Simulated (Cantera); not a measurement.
A freely propagating, adiabatic, planar premixed flame of 3.97 % C₂H₆, 20.1 % O₂, 75.9 % N₂, unburnt at 375 K and 10.0 bar; multicomponent transport, grid criteria slope 0.08 and curve 0.16, no radiation.

Model: GRI-Mech 3.0 (53 species, 325 reactions), integrated in Cantera. Burning velocities carry a grid error of a few per cent, more on coarse grids.

Predict: laminar burning velocity; thermal thickness; peak x(CH₂O); peak x(CO).


```
Quantity                      Value
------------------------  ---------
laminar burning velocity  15.0 cm/s
thermal thickness          0.101 mm
peak x(CH₂O)               0.000776
peak x(CO)                   0.0227
```
